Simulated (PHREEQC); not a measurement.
Part of a PHREEQC output (ion-association model, phreeqc.dat) (species under 1e-09 mol/kgw left out):

```
Initial solution 1.

-----------------------------Solution composition------------------------------

	Elements           Molality       Moles

	Ca                1.000e-03   1.000e-03
	Cl                2.000e-03   2.000e-03
	Na                1.300e-01   1.300e-01
	S(6)              6.500e-02   6.500e-02
	Si                1.100e-05   1.100e-05

----------------------------Description of solution----------------------------

                                       pH  =   6.647      Charge balance
                                       pe  =   4.000
    Specific Conductance (µS/cm,  90°C)  = 28461
                        Density (g/cm³)  =   0.97368
                               Volume (L)  =   1.03663
                        Activity of water  =   0.997
                 Ionic strength (mol/kgw)  =   1.727e-01
                       Mass of water (kg)  =   1.000e+00
                 Total alkalinity (eq/kg)  =   1.396e-17
                       Temperature (°C)  =  90.00
                           Pressure (atm)  = 10.00
                  Electrical balance (eq)  =   4.163e-17
 Percent error, 100*(Cat-|An|)/(Cat+|An|)  =   0.00
                               Iterations  =   6
                                  Total H  = 1.110125e+02
                                  Total O  = 5.576626e+01

----------------------------Distribution of species----------------------------

                                               Log       Log       Log    mole V
   Species          Molality    Activity  Molality  Activity     Gamma  cm³/mol

   OH-             2.552e-06   1.755e-06    -5.593    -5.756    -0.163     -4.37
   H+              2.881e-07   2.252e-07    -6.540    -6.647    -0.107      0.00
   H2O             5.551e+01   9.968e-01     1.744    -0.001     0.000     18.66
Ca            1.000e-03
   CaSO4           5.063e-04   5.268e-04    -3.296    -3.278     0.017      8.78
   Ca+2            4.937e-04   1.420e-04    -3.307    -3.848    -0.541    -17.66
   CaHSO4+         3.974e-09   2.869e-09    -8.401    -8.542    -0.141     (0)
Cl            2.000e-03
   Cl-             2.000e-03   1.391e-03    -2.699    -2.857    -0.158     17.49
Na            1.300e-01
   Na+             1.184e-01   8.576e-02    -0.927    -1.067    -0.140      0.73
   NaSO4-          1.163e-02   8.466e-03    -1.935    -2.072    -0.138     11.85
S(6)          6.500e-02
   SO4-2           5.286e-02   1.402e-02    -1.277    -1.853    -0.576     16.77
   NaSO4-          1.163e-02   8.466e-03    -1.935    -2.072    -0.138     11.85
   CaSO4           5.063e-04   5.268e-04    -3.296    -3.278     0.017      8.78
   HSO4-           2.310e-06   1.668e-06    -5.636    -5.778    -0.141     41.68
   CaHSO4+         3.974e-09   2.869e-09    -8.401    -8.542    -0.141     (0)
Si            1.100e-05
   H4SiO4          1.095e-05   1.139e-05    -4.961    -4.943     0.017     49.09
   H3SiO4-         5.012e-08   3.506e-08    -7.300    -7.455    -0.155     27.62

------------------------------Saturation indices-------------------------------

  Phase               SI** log IAP   log K(363 K,  10 atm)

  Chalcedony       -2.01     -4.94   -2.93  SiO2
  Gypsum           -0.91     -5.70   -4.79  CaSO4:2H2O
  H2(g)           -21.56    -24.68   -3.12  H2
  H2O(g)           -0.16     -0.00    0.16  H2O
  Halite           -5.54     -3.92    1.61  NaCl
  O2(g)           -22.69    -25.81   -3.12  O2
  Quartz           -1.75     -4.94   -3.19  SiO2
  SiO2(a)          -2.67     -4.94   -2.27  SiO2

**For a gas, SI = log10(fugacity). Fugacity = pressure * phi / 1 atm.
  For ideal gases, phi = 1.
```

**Question.** What share of the Ca does its main species hold, and what mean charge does dissolved Ca carry?

**Answer.** CaSO4 holds 51 % of the Ca; over all its species the charge per Ca is 0.99.

This is a speciation only: nothing precipitates in the calculation. Complexes and solids missing from the database can't appear. Constants without temperature data keep their 25 °C values here. Rows of some solids may be left out of the saturation table. The pe isn't typed and stays at its default of 4, so the indices of metals, sulfur and redox gases mean little. Solids whose constants lack an enthalpy keep their 25 °C log K in the table.
